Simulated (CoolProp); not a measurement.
A single-stage vapour-compression cycle with R1234yf: evaporating at 285.15 K (dew point), condensing at 350.15 K (bubble point), superheat 0 K, subcooling 2 K, compressor efficiency 0.85, no pressure losses. Each further row changes one setting.

The numbers come from the reference Helmholtz-energy equation of state, Lemmon 2022 in CoolProp.

| case | cooling COP | pressure ratio | discharge temperature (K) | refrigerating effect (kJ/kg) | volumetric capacity (kJ/m³) |
|---|---|---|---|---|---|
| as stated | … | 5.09 | 352.2 | 60.1 | 1550 |
| evaporating temperature 290.15 K | 2.16 | … | 352.2 | … | 1900 |
| condensing temperature 345.15 K | 2.25 | 4.58 | 346.6 | 68.9 | … |
| subcooling 7 K | 2.14 | 5.09 | 352.2 | 69.4 | 1790 |
| superheat 10 K | 2.00 | 5.09 | 359.6 | 69.9 | 1710 |
| compressor efficiency 0.75 | 1.64 | 5.09 | 354.7 | 60.1 | 1550 |

Q: Fill in the missing entries.

A: 
- as stated, cooling COP: 1.85
- evaporating temperature 290.15 K, pressure ratio: 4.37
- evaporating temperature 290.15 K, refrigerating effect (kJ/kg): 63.3
- condensing temperature 345.15 K, volumetric capacity (kJ/m³): 1780
